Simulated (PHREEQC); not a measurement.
PHREEQC input (ion-association model, phreeqc.dat):

```
SOLUTION 1
  temp 15
  units mmol/kgw
  pH 7 charge
  N(-3) 23
  Si 0.79
  K 1.58
END
```

Output (species under 1e-12 mol/kgw left out):

```
Initial solution 1.

-----------------------------Solution composition------------------------------

	Elements           Molality       Moles

	K                 1.580e-03   1.580e-03
	N(-3)             2.300e-02   2.300e-02
	Si                7.900e-04   7.900e-04

----------------------------Description of solution----------------------------

                                       pH  =  11.389      Charge balance
                                       pe  =   4.000
    Specific Conductance (µS/cm,  15°C)  = 282
                        Density (g/cm³)  =   0.99907
                               Volume (L)  =   1.00148
                        Activity of water  =   1.000
                 Ionic strength (mol/kgw)  =   1.942e-03
                       Mass of water (kg)  =   1.000e+00
                 Total alkalinity (eq/kg)  =   2.458e-02
                       Temperature (°C)  =  15.00
                  Electrical balance (eq)  =   1.240e-13
 Percent error, 100*(Cat-|An|)/(Cat+|An|)  =   0.00
                               Iterations  =   8
                                  Total H  = 1.110853e+02
                                  Total O  = 5.551054e+01

----------------------------Distribution of species----------------------------

                                               Log       Log       Log    mole V
   Species          Molality    Activity  Molality  Activity     Gamma  cm³/mol

   OH-             1.166e-03   1.111e-03    -2.933    -2.954    -0.021     -4.61
   H+              4.270e-12   4.082e-12   -11.370   -11.389    -0.020      0.00
   H2O             5.551e+01   9.995e-01     1.744    -0.000     0.000     18.03
K             1.580e-03
   K+              1.580e-03   1.505e-03    -2.801    -2.822    -0.021      8.64
N(-3)         2.300e-02
   NH3             2.265e-02   2.266e-02    -1.645    -1.645     0.000     23.89
   NH4+            3.544e-04   3.374e-04    -3.451    -3.472    -0.021     17.58
Si            7.900e-04
   H3SiO4-         7.539e-04   7.185e-04    -3.123    -3.144    -0.021     27.65
   H4SiO4          2.883e-05   2.884e-05    -4.540    -4.540     0.000     53.05
   H2SiO4-2        7.245e-06   5.998e-06    -5.140    -5.222    -0.082     (0)

------------------------------Saturation indices-------------------------------

  Phase               SI** log IAP   log K(288 K,   1 atm)

  Chalcedony       -0.87     -4.54   -3.67  SiO2
  H2(g)           -30.81    -33.88   -3.07  H2
  H2O(g)           -1.77     -0.00    1.77  H2O
  NH3(g)           -3.66     -1.64    2.01  NH3
  O2(g)           -25.14    -27.95   -2.81  O2
  Quartz           -0.41     -4.54   -4.13  SiO2
  SiO2(a)          -1.74     -4.54   -2.80  SiO2

**For a gas, SI = log10(fugacity). Fugacity = pressure * phi / 1 atm.
  For ideal gases, phi = 1.
```

No solid was allowed to form. Complexes and solids missing from the database can't appear. Rows of some solids may be left out of the saturation table. The pe isn't typed and stays at its default of 4, so the indices of metals, sulfur and redox gases mean little. The printed conductance leaves out ions that have no diffusion coefficient in the database. Solids whose constants lack an enthalpy keep their 25 °C log K in the table.
